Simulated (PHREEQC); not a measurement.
PHREEQC input (ion-association model, wateq4f.dat):

```
SOLUTION 1
  temp 20
  units mmol/kgw
  pH 7 charge
  Cl 30
  Na 30
  S(6) 32
END
```

Output (species under 1e-12 mol/kgw left out):

```
Initial solution 1.

-----------------------------Solution composition------------------------------

	Elements           Molality       Moles

	Cl                3.000e-02   3.000e-02
	Na                3.000e-02   3.000e-02
	S(6)              3.200e-02   3.200e-02

----------------------------Description of solution----------------------------

                                       pH  =   1.430      Charge balance
                                       pe  =   4.000
                        Activity of water  =   0.998
                 Ionic strength (mol/kgw)  =   8.588e-02
                       Mass of water (kg)  =   1.000e+00
                 Total alkalinity (eq/kg)  =  -6.400e-02
                       Temperature (°C)  =  20.00
                  Electrical balance (eq)  =   2.072e-14
 Percent error, 100*(Cat-|An|)/(Cat+|An|)  =   0.00
                               Iterations  =   9
                                  Total H  = 1.110764e+02
                                  Total O  = 5.563422e+01

----------------------------Distribution of species----------------------------

                                               Log       Log       Log    mole V
   Species          Molality    Activity  Molality  Activity     Gamma  cm³/mol

   H+              4.460e-02   3.714e-02    -1.351    -1.430    -0.079      0.00
   H2O             5.551e+01   9.977e-01     1.744    -0.001     0.000     18.05
Cl            3.000e-02
   Cl-             3.000e-02   2.331e-02    -1.523    -1.633    -0.110     (0)
Na            3.000e-02
   Na+             2.933e-02   2.327e-02    -1.533    -1.633    -0.101     (0)
   NaSO4-          6.657e-04   5.318e-04    -3.177    -3.274    -0.098     (0)
S(6)          3.200e-02
   HSO4-           1.940e-02   1.528e-02    -1.712    -1.816    -0.103     (0)
   SO4-2           1.194e-02   4.710e-03    -1.923    -2.327    -0.404     (0)
   NaSO4-          6.657e-04   5.318e-04    -3.177    -3.274    -0.098     (0)

------------------------------Saturation indices-------------------------------

  Phase               SI** log IAP   log K(293 K,   1 atm)

  H2(g)           -10.86    -13.99   -3.13  H2
  H2O(g)           -1.64     -0.00    1.64  H2O
  Halite           -4.84     -3.27    1.57  NaCl
  Mirabilite       -4.25     -5.60   -1.35  Na2SO4:10H2O
  O2(g)           -63.19    -66.05   -2.85  O2
  Thenardite       -5.42     -5.59   -0.17  Na2SO4

**For a gas, SI = log10(fugacity). Fugacity = pressure * phi / 1 atm.
  For ideal gases, phi = 1.
```

This is a speciation only: nothing precipitates in the calculation. Rows of some solids may be left out of the saturation table. The pe isn't typed and stays at its default of 4, so the indices of metals, sulfur and redox gases mean little.
